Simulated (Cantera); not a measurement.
A closed system holds: 1 mol C2H6, 0.55 mol O2, 4.6 mol N2, held at 2350 °C and 1 atm.

Cantera equilibrium calculation (NASA polynomials, part measured and part estimated; ideal gas, pure solids and liquids). Candidate condensed phases: C, C6H6, C7H8, C8H18, H2O; 136 gas species. Equilibrium is a limit: real reactors are often held back by kinetics, nucleation or transport.

**Question.** What is the equilibrium state?

**Answer.** 
| Property | Value |
|---|---|
| x(N2) | 0.501 |
| x(H2) | 0.303 |
| x(CO) | 0.125 |
| x(HCN) | 0.0370 |
| x(H) | 0.0230 |
| x(C2H2 (acetylene)) | 0.00537 |
| x(HNC) | 0.00496 |
| x(CN) | 0.000192 |
| x(C2N2) | 7.87e-5 |
| n(C(graphite)) | 0.431 mol |
| gas amount | 8.802 mol |
